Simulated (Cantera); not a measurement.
Source: NASA polynomial tables (part measured, part estimated), evaluated in Cantera. Values are per mole of reaction as written; species without (g) are pure solids or liquids, kept so even where they would boil at 1 bar.

Task: Between 300 and 1925 K, where is each reaction favourable under standard conditions?
- 4 LiOH → H₂(g) + 2 Li₂O + 2 OH(g)

Result: 
- 4 LiOH → H₂(g) + 2 Li₂O + 2 OH(g): ΔG° is 700 kJ at 300 K and 258 kJ at 1925 K; it stays positive (K < 1). ΔH° is 763 kJ and ΔS° 262 J/K at 1925 K.
